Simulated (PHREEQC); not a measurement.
**Leach liquor: an equilibrium model**

A solution holds 0.011 mol H2SO4, 0.032 mol CuSO4 and 0.00022 mol Fe2(SO4)3 per kg of water, at 10 °C. Closed to the air; pH follows from the charge balance.

Model: ion-association model, wateq4f.dat, run in PHREEQC.

**Question.** Give the saturation index SI = log(IAP/K) of Hematite (Fe2O3), Chalcanthite (CuSO4:5H2O), Goethite (FeOOH), before anything precipitates. Which could form?

**Answer.** Hematite +3.75; Chalcanthite -1.47; Goethite +0.91. Supersaturated: Hematite, Goethite. (pH 1.96.)

Away from 25 °C the constants follow the database's enthalpies or fits; those with neither stay at their 25 °C values.
